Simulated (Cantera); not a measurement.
Cantera run, input and output.

```python
import numpy as np
import cantera as ct

gas = ct.Solution("gri30.yaml")
gas.TPX = 700, 100000, {'CH4': 1, 'H2': 0.45, 'O2': 2.62, 'N2': 9.84, 'CO2': 0.13}
flame = ct.FreeFlame(gas, width=0.04)
flame.set_refine_criteria(ratio=3, slope=0.08, curve=0.16)
flame.transport_model = "mixture-averaged"
flame.solve(loglevel=0, auto=True)
z, T = flame.grid, flame.T
thick = (T[-1] - T[0]) / np.gradient(T, z).max()
show = ['CH4', 'H2', 'O2', 'HO2', 'CH2O', 'H2O2']
print(f"laminar burning velocity  {flame.velocity[0] * 100:.3f} cm/s")
print(f"burnt temperature         {T[-1]:.1f} K")
print(f"thermal thickness         {thick * 1e3:.4f} mm")
print(f"grid points               {len(z)}")
z0 = z[flame.heat_release_rate.argmax()]
print(f"{'z/mm':>9s}{'T/K':>9s}{'u/(m/s)':>9s}" + "".join(f"{s:>11s}" for s in show))
rows = []
for k in (-3, -2, -1.5, -1, -0.5, -0.25, 0, 0.25, 0.5, 1, 2, 4, 8):
    zz = z0 + k * thick
    rows.append([k * thick, np.interp(zz, z, T), np.interp(zz, z, flame.velocity),
                 *(np.interp(zz, z, flame.X[gas.species_index(s)]) for s in show)])
    print(f"{rows[-1][0] * 1e3:9.3f}{rows[-1][1]:9.1f}{rows[-1][2]:9.3f}" + "".join(f"{x:11.3e}" for x in rows[-1][3:]))
```

Output:

```
laminar burning velocity  196.827 cm/s
burnt temperature         2315.5 K
thermal thickness         0.3018 mm
grid points               152
     z/mm      T/K  u/(m/s)        CH4         H2         O2        HO2       CH2O       H2O2
   -0.905    700.1    1.968  7.123e-02  3.191e-02  1.866e-01  1.341e-07  4.579e-08  5.192e-09
   -0.604    700.8    1.970  7.121e-02  3.159e-02  1.867e-01  2.025e-06  9.578e-07  8.124e-08
   -0.453    704.6    1.980  7.102e-02  3.115e-02  1.865e-01  1.204e-05  7.552e-06  5.082e-07
   -0.302    732.5    2.058  6.949e-02  3.021e-02  1.850e-01  6.690e-05  6.969e-05  3.289e-06
   -0.151    983.0    2.777  5.515e-02  2.834e-02  1.664e-01  1.481e-04  5.560e-04  1.118e-05
   -0.075   1328.8    3.783  3.317e-02  2.679e-02  1.338e-01  1.999e-04  9.602e-04  8.796e-06
    0.000   1694.0    4.861  9.239e-03  2.254e-02  8.952e-02  1.528e-04  7.495e-04  1.448e-06
    0.075   1859.1    5.346  9.055e-04  1.560e-02  6.069e-02  3.404e-05  1.511e-04  5.232e-07
    0.151   1908.9    5.477  4.845e-05  1.186e-02  4.971e-02  1.377e-05  1.016e-05  4.225e-07
    0.302   1966.0    5.611  1.321e-07  1.051e-02  4.353e-02  1.021e-05  3.150e-08  3.580e-07
    0.604   2040.9    5.791  1.136e-11  9.561e-03  4.002e-02  7.727e-06  6.452e-11  2.748e-07
    1.207   2126.2    5.999  6.345e-17  7.617e-03  3.726e-02  5.388e-06  3.916e-11  2.029e-07
    2.414   2208.1    6.196  1.173e-17  5.364e-03  3.464e-02  3.682e-06  2.188e-11  1.543e-07
```

Detailed kinetics in Cantera: GRI-Mech 3.0 (53 species, 325 reactions). Burning velocities carry a grid error of a few per cent, more on coarse grids.
